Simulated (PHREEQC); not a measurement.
Consider water at 30 °C with 0.26 mol/kgw NaH2PO4, 0.0043 mol/kgw H2SO4 and 0.0001 mol/kgw H3AsO4. Closed to the air; pH follows from the charge balance.

Equilibrium calculation in PHREEQC: ion-association model, wateq4f.dat.

Each row changes one thing in this solution. Precipitation was switched off in this run.

| case | pH | ionic strength (mol/kgw) | H2AsO4- (mol/kgw) | H3AsO4 (mol/kgw) | HAsO4-2 (mol/kgw) |
|---|---|---|---|---|---|
| as made | 3.50 | 0.263 | 9.56e-5 | 4.33e-6 | 5.44e-8 |
| H2SO4 left out | 4.36 | 0.261 | 9.90e-5 | 6.26e-7 | 4.03e-7 |
| 0.076 mol/kgw Na2SO4 added | 3.50 | 0.444 | 9.58e-5 | 4.19e-6 | 5.50e-8 |
| temperature from 30 to 40 °C | 3.55 | 0.263 | 9.57e-5 | 4.26e-6 | 6.37e-8 |
| NaH2PO4 from 0.26 to 0.286 mol/kgw | 3.54 | 0.288 | 9.60e-5 | 3.99e-6 | 5.95e-8 |
| NaH2PO4 left out | 2.18 | 0.00999 | 4.48e-5 | 5.51e-5 | 6.62e-10 |
| temperature from 30 to 45 °C | 3.57 | 0.263 | 9.57e-5 | 4.24e-6 | 6.87e-8 |
| diluted 10-fold with water | 3.71 | 0.0266 | 9.66e-6 | 3.33e-7 | 5.63e-9 |
| 0.014 mol/kgw Na2CO3 added | 5.52 | 0.302 | 9.43e-5 | 4.06e-8 | 5.65e-6 |

Species that the database lacks are ignored. H3PO4, which wateq4f.dat lacks, is added to it with the constant of phreeqc.dat. Constants without temperature data keep their 25 °C values here.
